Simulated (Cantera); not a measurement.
Cantera with NASA thermochemical tables; ideal gases at 1 bar, condensed phases pure. Values are per mole of reaction as written; species without (g) are pure solids or liquids, kept so even where they would boil at 1 bar.

3 OH(g) + 10 Li(g) + NO₂(g) → 5 Li₂O + NH₃(g)

| T (K) | ΔH° (kJ) | ΔS° (J/K) | ΔG° (kJ) | log10 K |
|---|---|---|---|---|
| 300 | ? | ? | ? | ? |
| 1525 | -4645.3 | -1658.3 | -2116.4 | 72.49 |
| 1575 | -4635.9 | -1652.2 | -2033.6 | 67.44 |
| 1625 | ? | ? | ? | ? |
| 1675 | -4616.7 | -1640.4 | -1869.0 | 58.28 |
| 1725 | ? | ? | ? | ? |

Complete the blanks.


- 300, ΔH° (kJ): -4784.7
- 300, ΔS° (J/K): -1796.9
- 300, ΔG° (kJ): -4245.6
- 300, log10 K: 739.22
- 1625, ΔH° (kJ): -4626.4
- 1625, ΔS° (J/K): -1646.3
- 1625, ΔG° (kJ): -1951.2
- 1625, log10 K: 62.72
- 1725, ΔH° (kJ): -4607.0
- 1725, ΔS° (J/K): -1634.7
- 1725, ΔG° (kJ): -1787.1
- 1725, log10 K: 54.11
